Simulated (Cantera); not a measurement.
Source: NASA polynomial tables (part measured, part estimated), evaluated in Cantera. Values are per mole of reaction as written; species without (g) are pure solids or liquids, kept so even where they would boil at 1 bar.

3 Mg(g) + O3(g) = 3 MgO, with ΔH° = -2386.8 kJ and ΔS° = -604.1 J/K at 300 K.

Task: How far is the shortcut ΔG° ≈ ΔH°(300 K) − T·ΔS°(300 K) from the full temperature-dependent value at 1075, 1125, 1175, 1225, 1275, 1325, 1375, 1425, 1475 K?

Result: 
```csv
T (K),shortcut (kJ),full (kJ),difference (kJ),difference in log10 K
1075,-1737.4,-1751.7,14.3,-0.69
1125,-1707.2,-1723.3,16.1,-0.75
1175,-1677.0,-1694.9,17.9,-0.80
1225,-1646.8,-1666.7,19.8,-0.85
1275,-1616.6,-1638.5,21.9,-0.90
1325,-1586.4,-1610.4,23.9,-0.94
1375,-1556.2,-1582.3,26.1,-0.99
1425,-1526.0,-1554.3,28.3,-1.04
1475,-1495.8,-1526.5,30.6,-1.09
```
The shortcut ignores the heat-capacity change of the reaction.
